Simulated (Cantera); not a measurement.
Predominance diagram of Al at 1600 K against the partial pressures of O2 and N2 (log10, bar). Source: NASA polynomial tables (part measured, part estimated), evaluated in Cantera. Candidates: Al(l), AlN(s), Al2O3(s). Only these pure phases compete in this equilibrium. 

Question: Which phase is stable at these pairs, and which metal-bearing vapour leads over it? (-17.3, -10.9); (-13.6, -9.8); (-17.3, -2.2); (-1.2, -0.1); (-1.2, -6.6); (-8.7, -4.4); (-6.2, 1)

Answer: 
| log p(O2) | log p(N2) | phase | chief vapour | log p (bar) |
|---|---|---|---|---|
| -17.3 | -10.9 | Al2O3(s) | Al | -10.2 |
| -13.6 | -9.8 | Al2O3(s) | Al | -13.0 |
| -17.3 | -2.2 | Al2O3(s) | Al | -10.2 |
| -1.2 | -0.1 | Al2O3(s) | AlO2 | -15.9 |
| -1.2 | -6.6 | Al2O3(s) | AlO2 | -15.9 |
| -8.7 | -4.4 | Al2O3(s) | AlO | -15.1 |
| -6.2 | 1 | Al2O3(s) | AlO | -15.7 |
